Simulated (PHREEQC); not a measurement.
PHREEQC input (ion-association model, phreeqc.dat):

```
SOLUTION 1
  temp 60
  units mmol/kgw
  pH 7 charge
END
USE solution 1
INCREMENTAL_REACTIONS true
KINETICS 1
  Quartz
    -formula SiO2
    -m0 0.094
    -parms 5.9 1
  -steps 187500 187500 187500 187500 187500 187500 187000 188000 188000 187000 187000 188000 188000 187000 187000 188000
  -cvode true
EQUILIBRIUM_PHASES 1
  O2(g) -0.68 10
SELECTED_OUTPUT 1
  -reset false
  -pH true
  -pe true
  -ionic_strength true
  -water true
  -kinetic_reactants Quartz
  -totals Si
  -molalities H+ H4SiO4 OH- O2 H3SiO4- H2SiO4-2
  -saturation_indices Quartz SiO2(a)
PRINT
  -reset false
END
```

Selected output (columns that matter, 16 of 16 rows; time (s) added in front):

```
time (s)	pH	mu	Si	m_H+	m_H4SiO4	m_OH-	si_Quartz	si_SiO2(a)	k_Quartz	dk_Quartz
187500	6.5076	3.1099e-07	9.5721e-08	3.1099e-07	9.5599e-08	3.1087e-07	-3.5004	-4.5653	0.094	-9.5721e-08
375000	6.5075	3.1105e-07	1.9141e-07	3.1105e-07	1.9117e-07	3.1081e-07	-3.1994	-4.2644	0.094	-9.569e-08
562500	6.5074	3.1111e-07	2.8707e-07	3.1111e-07	2.8671e-07	3.1075e-07	-3.0234	-4.0884	0.094	-9.566e-08
750000	6.5073	3.1117e-07	3.827e-07	3.1117e-07	3.8222e-07	3.1069e-07	-2.8985	-3.9635	0.094	-9.563e-08
937500	6.5072	3.1123e-07	4.783e-07	3.1123e-07	4.7769e-07	3.1063e-07	-2.8017	-3.8666	0.094	-9.5599e-08
1.125e+06	6.5071	3.1129e-07	5.7387e-07	3.1129e-07	5.7314e-07	3.1057e-07	-2.7226	-3.7875	0.093999	-9.5569e-08
1.312e+06	6.507	3.1135e-07	6.6915e-07	3.1135e-07	6.6831e-07	3.1051e-07	-2.6559	-3.7208	0.093999	-9.5284e-08
1.5e+06	6.507	3.1141e-07	7.6492e-07	3.1141e-07	7.6395e-07	3.1045e-07	-2.5978	-3.6627	0.093999	-9.5763e-08
1.688e+06	6.5069	3.1148e-07	8.6065e-07	3.1148e-07	8.5956e-07	3.1039e-07	-2.5466	-3.6115	0.093999	-9.5733e-08
1.875e+06	6.5068	3.1154e-07	9.5584e-07	3.1154e-07	9.5463e-07	3.1033e-07	-2.501	-3.566	0.093999	-9.5194e-08
2.062e+06	6.5067	3.116e-07	1.051e-06	3.116e-07	1.0497e-06	3.1027e-07	-2.4598	-3.5247	0.093999	-9.5164e-08
2.25e+06	6.5066	3.1166e-07	1.1466e-06	3.1166e-07	1.1452e-06	3.1021e-07	-2.422	-3.4869	0.093999	-9.5642e-08
2.438e+06	6.5065	3.1172e-07	1.2423e-06	3.1172e-07	1.2407e-06	3.1015e-07	-2.3872	-3.4521	0.093999	-9.5612e-08
2.625e+06	6.5065	3.1178e-07	1.3373e-06	3.1178e-07	1.3356e-06	3.1009e-07	-2.3551	-3.4201	0.093999	-9.5073e-08
2.812e+06	6.5064	3.1184e-07	1.4324e-06	3.1184e-07	1.4306e-06	3.1003e-07	-2.3253	-3.3903	0.093999	-9.5043e-08
3e+06	6.5063	3.119e-07	1.5279e-06	3.119e-07	1.526e-06	3.0997e-07	-2.2973	-3.3622	0.093998	-9.5521e-08
```

Constants without temperature data keep their 25 °C values here.
